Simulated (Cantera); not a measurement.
Thermodynamics of silicon oxide and oxynitride deposition, feed SiH₄ + O₂ + N₂

Feed: 1 mol SiH₄, a varied amount of O₂, 35 mol N₂, held at 58.0 Pa.

These are equilibrium values from Cantera (NASA tables, ideal gas, pure condensed phases), not measurements of a reactor. Candidate condensed phases: H₂O, Si, SiO₂, Si₂N₂O, Si₃N₄; 35 gas species. N₂ is the only nitrogen source here; it is nearly inert below about 1500 K, so the nitride shown seldom forms there in practice. Mutual solubility and eutectic melting of coexisting phases are not modelled. The tables hold silica as quartz up to 1696 K and as liquid above; real silica turns to tridymite and cristobalite and melts near 1996 K. Rates play no part.

Question: Map the stable condensed phases over T = 1025, 1075, 1125, 1175, 1225, 1275, 1325, 1375, 1425, 1475, 1525, 1575, 1625, 1675 °C and n(O₂) in mol = 0.38, 0.51, 0.68, 0.9, 1.2, 1.6, 2.1, 2.8, 3.8, 5, 6.7, 8.9, 12.

Answer: 
```
T in °C \ n(O₂) in mol
         0.38 0.51 0.68  0.9  1.2  1.6  2.1  2.8  3.8    5  6.7  8.9   12
   1675     A    A    A    A    B    B    B    B    B    B    B    B    B
   1625     A    A    A    A    B    B    B    B    B    B    B    B    B
   1575     A    A    A    B    B    B    B    B    B    B    B    B    B
   1525     C    A    B    B    B    B    B    B    B    B    B    B    B
   1475     C    A    B    B    B    B    B    B    B    B    B    B    B
   1425     C    A    B    B    B    B    B    B    B    B    B    B    B
   1375     C    B    B    B    B    B    B    B    B    B    B    B    B
   1325     D    B    B    B    B    B    B    B    B    B    B    B    B
   1275     D    B    B    B    B    B    B    B    B    B    B    B    B
   1225     D    B    B    B    B    B    B    B    B    B    B    B    B
   1175     E    E    E    B    B    B    B    B    B    B    B    B    B
   1125     E    E    E    E    B    B    B    B    B    B    B    B    B
   1075     E    E    E    E    B    B    B    B    B    B    B    B    B
   1025     E    E    E    E    B    B    B    B    B    B    B    B    B
```
A: gas only; B: SiO₂; C: Si; D: Si₂N₂O; E: SiO₂ + Si₂N₂O.
